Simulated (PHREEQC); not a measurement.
Part of a PHREEQC output (ion-association model, phreeqc.dat) (species under 1e-09 mol/kgw left out):

```
Initial solution 1.

-----------------------------Solution composition------------------------------

	Elements           Molality       Moles

	C(4)              3.718e-03   3.718e-03  Equilibrium with CO2(g)
	F                 2.900e-01   2.900e-01
	N(-3)             2.600e-01   2.600e-01
	Si                2.400e-07   2.400e-07

----------------------------Description of solution----------------------------

                                       pH  =   4.140      Charge balance
                                       pe  =   4.000
    Specific Conductance (µS/cm,  20°C)  = 22481
                        Density (g/cm³)  =   1.00346
                               Volume (L)  =   1.00691
                        Activity of water  =   0.991
                 Ionic strength (mol/kgw)  =   2.601e-01
                       Mass of water (kg)  =   1.000e+00
                 Total alkalinity (eq/kg)  =  -3.000e-02
                       Total CO2 (mol/kg)  =   3.718e-03
                       Temperature (°C)  =  20.00
                  Electrical balance (eq)  =  -2.939e-16
 Percent error, 100*(Cat-|An|)/(Cat+|An|)  =  -0.00
                               Iterations  =  15
                                  Total H  = 1.120825e+02
                                  Total O  = 5.551368e+01

----------------------------Distribution of species----------------------------

                                               Log       Log       Log    mole V
   Species          Molality    Activity  Molality  Activity     Gamma  cm³/mol

   H+              9.173e-05   7.236e-05    -4.037    -4.140    -0.103      0.00
   H2O             5.551e+01   9.908e-01     1.744    -0.004     0.000     18.05
C(4)          3.718e-03
   CO2             3.687e-03   3.914e-03    -2.433    -2.407     0.026     34.19
   HCO3-           3.040e-05   2.225e-05    -4.517    -4.653    -0.136     25.34
   (CO2)2          2.235e-07   2.373e-07    -6.651    -6.625     0.026     68.37
F             2.900e-01
   F-              2.459e-01   1.691e-01    -0.609    -0.772    -0.163     -0.96
   HF              1.581e-02   1.678e-02    -1.801    -1.775     0.026     12.26
   HF2-            1.413e-02   1.044e-02    -1.850    -1.981    -0.131     22.24
   SiF6-2          2.400e-07   6.579e-08    -6.620    -7.182    -0.562     43.95
N(-3)         2.600e-01
   NH4+            2.600e-01   1.710e-01    -0.585    -0.767    -0.182     18.11
   NH3             8.855e-07   9.402e-07    -6.053    -6.027     0.026     24.19
Si            2.400e-07
   SiF6-2          2.400e-07   6.579e-08    -6.620    -7.182    -0.562     43.95

------------------------------Saturation indices-------------------------------

  Phase               SI** log IAP   log K(293 K,   1 atm)

  Chalcedony      -12.77    -16.38   -3.61  SiO2
  CO2(g)           -1.00     -2.41   -1.41  CO2	 Pressure   0.1 atm, phi 0.999
  H2(g)           -16.32    -19.41   -3.09  H2
  H2O(g)           -1.64     -0.00    1.63  H2O
  NH3(g)           -7.93     -6.03    1.90  NH3
  O2(g)           -52.36    -55.21   -2.85  O2
  Quartz          -12.32    -16.38   -4.06  SiO2
  SiO2(a)         -13.63    -16.38   -2.75  SiO2

**For a gas, SI = log10(fugacity). Fugacity = pressure * phi / 1 atm.
  For ideal gases, phi = 1.
```

**Question.** What share of the F does its main species hold, and what mean charge does dissolved F carry?

**Answer.** F- holds 85 % of the F; over all its species the charge per F is -0.90.

Precipitation was switched off in this run. Complexes and solids missing from the database can't appear. SiF6-2 is the database's only silicon fluoride. Rows of some solids may be left out of the saturation table. The pe isn't typed and stays at its default of 4, so the indices of metals, sulfur and redox gases mean little. The printed conductance leaves out ions that have no diffusion coefficient in the database.
